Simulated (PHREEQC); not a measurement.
Solution (5 °C): 4.75 mmol/kgw CsOH and 0.075 mmol/kgw H4SiO4. Closed to the air; pH follows from the charge balance.

Model: ion-association model, wateq4f.dat, run in PHREEQC.

Give the saturation index SI = log(IAP/K) of Chalcedony (SiO2), SiO2(a) (SiO2), Quartz (SiO2), before anything precipitates. Which could form?

Chalcedony -2.57; SiO2(a) -3.48; Quartz -2.07. All of them are undersaturated. (pH 12.37.)

At this temperature some constants are extrapolated from 25 °C, and those without enthalpy data are left unchanged.
